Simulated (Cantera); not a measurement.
**Adiabatic ignition**

An adiabatic, constant-pressure homogeneous reactor starts with C2H4 : O2 : N2 = 0.58 : 2.5 : 9.4 (molar parts), equivalence ratio 0.70, at 1025 K and 110000 Pa.

Computed with Cantera and GRI-Mech 3.0 (53 species, 325 reactions). GRI-Mech 3.0 was tuned for natural gas; its chemistry of ethylene as a main component is partial and can be far from experiment.

| t (s) | T (K) | x C2H4 | x O2 | x H2O | x NO | x CH4 |
|---|---|---|---|---|---|---|
| 6.00e-6 | 1025 | 0.0465 | 0.200 | <1e-12 | <1e-12 | <1e-12 |
| 1.59e-5 | 1025 | 0.0465 | 0.200 | <1e-12 | <1e-12 | <1e-12 |
| 4.19e-5 | 1025 | 0.0465 | 0.200 | <1e-12 | <1e-12 | <1e-12 |
| 0.000111 | 1025 | 0.0465 | 0.200 | <1e-12 | <1e-12 | <1e-12 |
| 0.000293 | 1025 | 0.0465 | 0.200 | <1e-12 | <1e-12 | <1e-12 |
| 0.000775 | 1025 | 0.0465 | 0.200 | <1e-12 | <1e-12 | <1e-12 |
| 0.00205 | 1025 | 0.0465 | 0.200 | <1e-12 | <1e-12 | <1e-12 |
| 0.00542 | 1025 | 0.0465 | 0.200 | 3.67e-12 | <1e-12 | 2.19e-12 |
| 0.0143 | 1025 | 0.0465 | 0.200 | 2.85e-11 | <1e-12 | 1.84e-11 |
| 0.0379 | 1025 | 0.0465 | 0.200 | 1.02e-9 | <1e-12 | 6.64e-10 |
| 0.100 | 2453 | <1e-12 | 0.0587 | 0.0860 | 0.00787 | <1e-12 |
| 0.265 | 2449 | <1e-12 | 0.0573 | 0.0861 | 0.0107 | <1e-12 |
| 0.700 | 2449 | <1e-12 | 0.0573 | 0.0861 | 0.0107 | <1e-12 |
x: mole fraction; the columns are a selection and need not sum to one.

| Property | Value |
|---|---|
| time of steepest temperature rise | 77.7 ms |
| temperature at 0.700 s | 2449 K |
| equilibrium temperature | 2449 K |
| x(C2H4) at 0.700 s | <1e-12 (gas-phase equilibrium <1e-12) |
| x(O2) at 0.700 s | 0.0573 (gas-phase equilibrium 0.0573) |
| x(H2O) at 0.700 s | 0.0861 (gas-phase equilibrium 0.0861) |
